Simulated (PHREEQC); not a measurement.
Part of a PHREEQC output (ion-association model, phreeqc.dat) (species under 1e-09 mol/kgw left out):

```
Initial solution 1.

-----------------------------Solution composition------------------------------

	Elements           Molality       Moles

	Cl                3.700e-03   3.700e-03
	F                 4.690e-03   4.690e-03
	N(-3)             9.900e-04   9.900e-04

----------------------------Description of solution----------------------------

                                       pH  =   2.478      Charge balance
                                       pe  =   4.000
    Specific Conductance (µS/cm,  25°C)  = 1563
                        Density (g/cm³)  =   0.99716
                               Volume (L)  =   1.00310
                        Activity of water  =   1.000
                 Ionic strength (mol/kgw)  =   4.541e-03
                       Mass of water (kg)  =   1.000e+00
                 Total alkalinity (eq/kg)  =  -7.400e-03
                       Temperature (°C)  =  25.00
                  Electrical balance (eq)  =  -5.759e-15
 Percent error, 100*(Cat-|An|)/(Cat+|An|)  =  -0.00
                               Iterations  =   7
                                  Total H  = 1.110238e+02
                                  Total O  = 5.550622e+01

----------------------------Distribution of species----------------------------

                                               Log       Log       Log    mole V
   Species          Molality    Activity  Molality  Activity     Gamma  cm³/mol

   H+              3.551e-03   3.324e-03    -2.450    -2.478    -0.029      0.00
   H2O             5.551e+01   9.998e-01     1.744    -0.000     0.000     18.07
Cl            3.700e-03
   Cl-             3.700e-03   3.439e-03    -2.432    -2.464    -0.032     18.11
F             4.690e-03
   HF              3.837e-03   3.841e-03    -2.416    -2.416     0.000     12.50
   F-              8.290e-04   7.703e-04    -3.081    -3.113    -0.032     -1.28
   HF2-            1.221e-05   1.135e-05    -4.913    -4.945    -0.032     22.09
N(-3)         9.900e-04
   NH4+            9.900e-04   9.185e-04    -3.004    -3.037    -0.033     17.99

------------------------------Saturation indices-------------------------------

  Phase               SI** log IAP   log K(298 K,   1 atm)

  H2(g)           -13.01    -16.11   -3.10  H2
  H2O(g)           -1.50     -0.00    1.50  H2O
  NH3(g)          -11.60     -9.80    1.80  NH3
  O2(g)           -57.27    -60.17   -2.89  O2

**For a gas, SI = log10(fugacity). Fugacity = pressure * phi / 1 atm.
  For ideal gases, phi = 1.
```

Q: What share of the F does its main species hold, and what mean charge does dissolved F carry?

A: HF holds 82 % of the F; over all its species the charge per F is -0.18.

No solid was allowed to form. Rows of some solids may be left out of the saturation table. The pe isn't typed and stays at its default of 4, so the indices of metals, sulfur and redox gases mean little.
